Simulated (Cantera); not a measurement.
An adiabatic, constant-volume homogeneous reactor starts with C₂H₄ : O₂ : N₂ = 1 : 3.7 : 13.9 (molar parts), at 1448 K and 6.50 bar. Integrator tolerance rtol = 1e-08.

Model: GRI-Mech 3.0 (53 species, 325 reactions), integrated in Cantera. GRI-Mech 3.0 was tuned for natural gas; its chemistry of ethylene as a main component is partial and can be far from experiment. Above 3000 K some thermodynamic fits are extrapolated.

Problem. What does this change do: initial temperature 1448 to 1725 K?

Solution. 
| quantity | before | after |
|---|---|---|
| time of steepest temperature rise | 10.8 µs | 2.81 µs |
| temperature at 5.00 s | 3051 K | 3144 K |
| equilibrium temperature | 3051 K | 3144 K |
| x(C₂H₄) at 5.00 s | <1e-12 (gas-phase equilibrium <1e-12) | <1e-12 (gas-phase equilibrium <1e-12) |
| x(O₂) at 5.00 s | 0.0397 (gas-phase equilibrium 0.0397) | 0.0412 (gas-phase equilibrium 0.0412) |
| x(H₂O₂) at 5.00 s | 1.21e-6 (gas-phase equilibrium 1.21e-6) | 1.22e-6 (gas-phase equilibrium 1.22e-6) |
| x(O) at 5.00 s | 0.00717 (gas-phase equilibrium 0.00717) | 0.0105 (gas-phase equilibrium 0.0105) |
| x(CH₂) at 5.00 s | <1e-12 (gas-phase equilibrium <1e-12) | <1e-12 (gas-phase equilibrium <1e-12) |
| x(CO) at 5.00 s | 0.0362 (gas-phase equilibrium 0.0362) | 0.0448 (gas-phase equilibrium 0.0448) |
| x(C₂H₂) at 5.00 s | <1e-12 (gas-phase equilibrium <1e-12) | <1e-12 (gas-phase equilibrium <1e-12) |

Problem. What does this change do: initial temperature 1448 to 1273 K?

Solution. 
```csv
quantity,before,after
time of steepest temperature rise,10.8 µs,0.145 ms
temperature at 5.00 s,3051 K,2990 K
equilibrium temperature,3051 K,2990 K
x(C₂H₄) at 5.00 s,<1e-12 (gas-phase equilibrium <1e-12),<1e-12 (gas-phase equilibrium <1e-12)
x(O₂) at 5.00 s,0.0397 (gas-phase equilibrium 0.0397),0.0386 (gas-phase equilibrium 0.0386)
x(H₂O₂) at 5.00 s,1.21e-6 (gas-phase equilibrium 1.21e-6),1.20e-6 (gas-phase equilibrium 1.20e-6)
x(O) at 5.00 s,0.00717 (gas-phase equilibrium 0.00717),0.00546 (gas-phase equilibrium 0.00546)
x(CH₂) at 5.00 s,<1e-12 (gas-phase equilibrium <1e-12),<1e-12 (gas-phase equilibrium <1e-12)
x(CO) at 5.00 s,0.0362 (gas-phase equilibrium 0.0362),0.0306 (gas-phase equilibrium 0.0306)
x(C₂H₂) at 5.00 s,<1e-12 (gas-phase equilibrium <1e-12),<1e-12 (gas-phase equilibrium <1e-12)
```
